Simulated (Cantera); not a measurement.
Source: NASA polynomial tables (part measured, part estimated), evaluated in Cantera. Values are per mole of reaction as written; species without (g) are pure solids or liquids, kept so even where they would boil at 1 bar.

Question: Between 550 and 2550 K, where is each reaction favourable under standard conditions?
- 2 H2O2(g) + Zr → ZrO2(g) + 2 H2O(g)

Answer: 
- 2 H2O2(g) + Zr → ZrO2(g) + 2 H2O(g): ΔG° is -576 kJ at 550 K and -825 kJ at 2550 K; it stays negative (K > 1). ΔH° is -560 kJ and ΔS° 104 J/K at 2550 K.
